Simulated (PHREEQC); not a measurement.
PHREEQC input (ion-association model, phreeqc.dat):

```
SOLUTION 1
  temp 25
  units mol/kgw
  pH 7 charge
  S(6) 0.014
  Cu(2) 0.014
  Cl 0.00083
  Fe(3) 0.00024
END
```

Output:

```
Initial solution 1.

-----------------------------Solution composition------------------------------

	Elements           Molality       Moles

	Cl                8.300e-04   8.300e-04
	Cu(2)             1.400e-02   1.400e-02
	Fe(3)             2.400e-04   2.400e-04
	S(6)              1.400e-02   1.400e-02

----------------------------Description of solution----------------------------

                                       pH  =   3.695      Charge balance
                                       pe  =   4.000
    Specific Conductance (µS/cm,  25°C)  = 2103
                        Density (g/cm³)  =   0.99935
                               Volume (L)  =   1.00294
                        Activity of water  =   1.000
                 Ionic strength (mol/kgw)  =   3.828e-02
                       Mass of water (kg)  =   1.000e+00
                 Total alkalinity (eq/kg)  =  -5.900e-04
                       Temperature (°C)  =  25.00
                  Electrical balance (eq)  =  -1.735e-17
 Percent error, 100*(Cat-|An|)/(Cat+|An|)  =  -0.00
                               Iterations  =   9
                                  Total H  = 1.110130e+02
                                  Total O  = 5.556245e+01

----------------------------Distribution of species----------------------------

                                               Log       Log       Log    mole V
   Species          Molality    Activity  Molality  Activity     Gamma  cm³/mol

   H+              2.332e-04   2.016e-04    -3.632    -3.695    -0.063      0.00
   OH-             6.053e-11   5.018e-11   -10.218   -10.299    -0.081     -3.91
   H2O             5.551e+01   9.996e-01     1.744    -0.000     0.000     18.07
Cl            8.300e-04
   Cl-             8.192e-04   6.810e-04    -3.087    -3.167    -0.080     18.23
   CuCl+           1.071e-05   8.924e-06    -4.970    -5.049    -0.079      0.80
   FeCl+2          5.003e-08   2.495e-08    -7.301    -7.603    -0.302     (0)
   CuCl2           3.235e-09   3.264e-09    -8.490    -8.486     0.004     31.02
   FeCl2+          9.033e-11   7.591e-11   -10.044   -10.120    -0.076     (0)
   CuCl3-          9.467e-15   7.886e-15   -14.024   -14.103    -0.079     (0)
   FeCl3           5.124e-15   5.169e-15   -14.290   -14.287     0.004     (0)
   CuCl4-2         5.396e-20   2.691e-20   -19.268   -19.570    -0.302     (0)
Cu(2)         1.400e-02
   Cu+2            9.451e-03   4.869e-03    -2.025    -2.313    -0.288    -26.18
   CuSO4           4.538e-03   4.578e-03    -2.343    -2.339     0.004     13.09
   CuCl+           1.071e-05   8.924e-06    -4.970    -5.049    -0.079      0.80
   CuOH+           2.898e-07   2.414e-07    -6.538    -6.617    -0.079     (0)
   Cu2(OH)2+2      5.210e-08   2.549e-08    -7.283    -7.594    -0.310     (0)
   CuCl2           3.235e-09   3.264e-09    -8.490    -8.486     0.004     31.02
   Cu(OH)2         2.478e-09   2.500e-09    -8.606    -8.602     0.004     (0)
   CuCl3-          9.467e-15   7.886e-15   -14.024   -14.103    -0.079     (0)
   Cu(OH)3-        8.930e-19   7.468e-19   -18.049   -18.127    -0.078     (0)
   CuCl4-2         5.396e-20   2.691e-20   -19.268   -19.570    -0.302     (0)
   Cu(OH)4-2       1.510e-27   7.388e-28   -26.821   -27.131    -0.310     (0)
Fe(3)         2.400e-04
   FeOH+2          7.787e-05   3.884e-05    -4.109    -4.411    -0.302     (0)
   Fe(OH)2+        7.562e-05   6.376e-05    -4.121    -4.195    -0.074     (0)
   FeSO4+          7.292e-05   6.128e-05    -4.137    -4.213    -0.076     (0)
   Fe(SO4)2-       7.382e-06   6.174e-06    -5.132    -5.209    -0.078     (0)
   Fe+3            4.498e-06   1.213e-06    -5.347    -5.916    -0.569     (0)
   Fe2(OH)2+4      7.083e-07   4.060e-08    -6.150    -7.391    -1.242     (0)
   FeHSO4+2        6.761e-08   3.308e-08    -7.170    -7.480    -0.310     (0)
   FeCl+2          5.003e-08   2.495e-08    -7.301    -7.603    -0.302     (0)
   Fe3(OH)4+5      4.712e-08   5.409e-10    -7.327    -9.267    -1.940     (0)
   Fe(OH)3         4.037e-08   4.072e-08    -7.394    -7.390     0.004     (0)
   FeCl2+          9.033e-11   7.591e-11   -10.044   -10.120    -0.076     (0)
   Fe(OH)4-        2.184e-13   1.841e-13   -12.661   -12.735    -0.074     (0)
   FeCl3           5.124e-15   5.169e-15   -14.290   -14.287     0.004     (0)
H(0)          5.705e-19
   H2              2.853e-19   2.878e-19   -18.545   -18.541     0.004     28.61
O(0)          0.000e+00
   O2              0.000e+00   0.000e+00   -55.302   -55.299     0.004     30.40
S(6)          1.400e-02
   SO4-2           9.266e-03   4.606e-03    -2.033    -2.337    -0.304     15.13
   CuSO4           4.538e-03   4.578e-03    -2.343    -2.339     0.004     13.09
   HSO4-           1.079e-04   9.028e-05    -3.967    -4.044    -0.078     40.43
   FeSO4+          7.292e-05   6.128e-05    -4.137    -4.213    -0.076     (0)
   Fe(SO4)2-       7.382e-06   6.174e-06    -5.132    -5.209    -0.078     (0)
   FeHSO4+2        6.761e-08   3.308e-08    -7.170    -7.480    -0.310     (0)

------------------------------Saturation indices-------------------------------

  Phase               SI** log IAP   log K(298 K,   1 atm)

  Fe(OH)3(a)        0.28      5.17    4.89  Fe(OH)3
  Goethite          6.17      5.17   -1.00  FeOOH
  H2(g)           -15.44    -18.54   -3.10  H2
  H2O(g)           -1.50     -0.00    1.50  H2O
  Hematite         14.35     10.34   -4.01  Fe2O3
  O2(g)           -52.41    -55.30   -2.89  O2

**For a gas, SI = log10(fugacity). Fugacity = pressure * phi / 1 atm.
  For ideal gases, phi = 1.
```

No solid was allowed to form. Saturation is exceeded, for instance for Fe(OH)3(a), Hematite (slow to form); the values hold only as long as no solid forms. Species that the database lacks are ignored. Rows of some solids may be left out of the saturation table. The pe isn't typed and stays at its default of 4, so the indices of metals, sulfur and redox gases mean little.
